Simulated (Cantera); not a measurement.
Cantera run, input and output.

```python
import numpy as np
import cantera as ct

gas = ct.Solution("gri30.yaml")
gas.TPX = 1350, 330000, {'C2H6': 0.0035, 'O2': 0.0022, 'N2': 1}
inlet = ct.Reservoir(gas, clone=True)

reactor = ct.IdealGasConstPressureReactor(gas, energy="off", clone=False)
exhaust = ct.Reservoir(gas, clone=True)
tau = [1.1, 0.26, 0.061, 0.014, 0.0033, 0.00076, 0.00018][0]
for a, b in ((inlet, reactor), (reactor, exhaust)):
    ct.MassFlowController(a, b, mdot=lambda t: reactor.mass / tau)
net = ct.ReactorNet([reactor])
show = ['C2H6', 'O2', 'OH', 'H2O', 'CH2O', 'CO', 'HO2']

rows = []
print(f"{'tau/s':>10s}{'T/K':>9s}" + "".join(f"{s:>11s}" for s in show))
for tau in [1.1, 0.26, 0.061, 0.014, 0.0033, 0.00076, 0.00018]:
    net.initial_time = 0.0
    net.advance(30 * tau)
    before = gas.X
    net.advance(40 * tau)
    drift = np.max(np.abs(gas.X - before) / (gas.X + 1e-9))
    rows.append([gas.T, *gas[show].X, drift])
    print(f"{tau:10.3e}{gas.T:9.1f}" + "".join(f"{x:11.3e}" for x in gas[show].X))
```

It prints:

```
     tau/s      T/K       C2H6         O2         OH        H2O       CH2O         CO        HO2
 1.100e+00   1350.0  2.285e-05  1.266e-04  7.156e-09  1.724e-03  7.483e-07  1.993e-03  3.422e-08
 2.600e-01   1350.0  4.789e-05  2.240e-04  1.882e-08  1.633e-03  1.489e-06  1.963e-03  8.927e-08
 6.100e-02   1350.0  1.040e-04  3.954e-04  5.323e-08  1.464e-03  3.095e-06  1.836e-03  2.117e-07
 1.400e-02   1350.0  2.492e-04  7.139e-04  1.501e-07  1.179e-03  7.048e-06  1.527e-03  4.810e-07
 3.300e-03   1350.0  6.553e-04  1.268e-03  3.384e-07  7.578e-04  1.563e-05  9.052e-04  1.055e-06
 7.600e-04   1350.0  1.811e-03  1.937e-03  3.814e-07  2.568e-04  2.088e-05  1.657e-04  1.790e-06
 1.800e-04   1350.0  3.053e-03  2.156e-03  2.123e-07  4.147e-05  7.378e-06  6.328e-06  1.611e-06
```

Cantera simulation using GRI-Mech 3.0 (53 species, 325 reactions); the numbers are that mechanism's predictions, not measurements. GRI-Mech 3.0 stops at C3 and has no aromatics, soot or wall deposition, so with more carbon than oxygen in the feed, carbon stays in small species such as C2H2 where larger ones or solid carbon would form.
